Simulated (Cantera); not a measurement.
A Cantera script and what it prints.

```python
import numpy as np
import cantera as ct

gas_names = """
    H2 C2H4 CH3CL
""".split()
cond_names = """
    FeCL3(s) FeCL3(L) Fe(a) Fe(c) Fe(d) Fe(L)
""".split()


# ... load() reads the species with a 1 bar reference pressure and builds the phases ...
species = {s.name: s for s in load("nasa_gas.yaml", gas_names) + load("nasa_condensed.yaml", cond_names)}
# Each term lists the table entries of one substance; the one whose range holds T is used.
reactions = {
    '2 FeCl3 + 3 H2(g) + 3 C2H4(g) = 2 Fe + 6 CH3Cl(g)':
        [(-2, ['FeCL3(s)', 'FeCL3(L)']), (-3, ['H2']), (-3, ['C2H4']), (2, ['Fe(a)', 'Fe(c)', 'Fe(d)', 'Fe(L)']), (6, ['CH3CL'])],
}


def pick(names, T):
    return next(species[n] for n in names if species[n].thermo.min_temp <= T <= species[n].thermo.max_temp)


results = []
for label, terms in reactions.items():
    print(label)
    print("     T/K   dH/kJ  dS/(J/K)   dG/kJ   log10 K")
    for T in [300, 375, 425, 475, 525, 575, 625, 675, 725, 775, 825]:
        used = [(nu, pick(names, T)) for nu, names in terms]
        dH = sum(nu * s.thermo.h(T) for nu, s in used) / 1e6
        dS = sum(nu * s.thermo.s(T) for nu, s in used) / 1e3
        dG = dH - T * dS / 1e3
        logK = -dG * 1e6 / (ct.gas_constant * T * np.log(10))
        results.append((label, T, dH, dS, dG, logK, [s.name for _, s in used]))
        print(f"{T:8g} {dH:8.1f} {dS:8.1f} {dG:8.1f} {logK:8.2f}")
```

Result:

```
2 FeCl3 + 3 H2(g) + 3 C2H4(g) = 2 Fe + 6 CH3Cl(g)
     T/K   dH/kJ  dS/(J/K)   dG/kJ   log10 K
     300    149.3    125.0    111.8   -19.46
     375    140.8     99.9    103.4   -14.40
     425    135.1     85.6     98.7   -12.14
     475    129.2     72.5     94.8   -10.42
     525    123.1     60.1     91.5    -9.10
     575    117.0     49.1     88.8    -8.06
     625     24.0   -111.6     93.8    -7.84
     675     17.5   -121.6     99.6    -7.71
     725     11.4   -130.3    105.9    -7.63
     775      5.7   -138.0    112.6    -7.59
     825      0.4   -144.6    119.7    -7.58
```

Cantera with NASA thermochemical tables; ideal gases at 1 bar, condensed phases pure. Condensed species are held in their standard states even where they would react or evaporate.
